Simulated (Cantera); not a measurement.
Feed: 1 mol TiN, 3.1 mol Cl₂, 13 mol H₂, held at 1327 °C and 0.0323 Torr.

Equilibrium computed with Cantera from the NASA thermochemical tables; the gas is ideal and each condensed phase is pure. Candidate condensed phases: NH₄Cl, Ti, TiCl₂, TiCl₃, TiCl₄, TiN; 17 gas species. The tables' values for TiCl₂ are old estimates; treat these amounts as uncertain. TiN: taken at fixed stoichiometry. Rates play no part.

Base state: H₂ 0.646, HCl 0.298, TiCl₃ 0.0182, N₂ 0.0156, TiCl₂ 0.0129, H 0.00667, Cl 0.00243, TiCl₄ 7.37e-5 (mole fractions); condensed: TiN(s).

**Question.** What changes in the equilibrium state with this change: temperature from 1327 °C to 1277 °C?

**Answer.** 
```json
[
 {"species": "H₂", "before": "0.646", "after": "0.646"},
 {"species": "HCl", "before": "0.298", "after": "0.310"},
 {"species": "TiCl₃", "before": "0.0182", "after": "0.0186"},
 {"species": "TiCl₂", "before": "0.0129", "after": "0.00774"},
 {"species": "H", "before": "0.00667", "after": "0.00386"},
 {"species": "N₂", "before": "0.0156", "after": "0.0132"},
 {"species": "TiCl", "before": "4.03e-5", "after": "1.13e-5"},
 {"species": "Cl", "before": "0.00243", "after": "0.00148"},
 {"species": "TiCl₄", "before": "7.37e-5", "after": "0.000106"},
 {"species": "TiN(s), mol", "before": "0.492", "after": "0.572"}
]
```
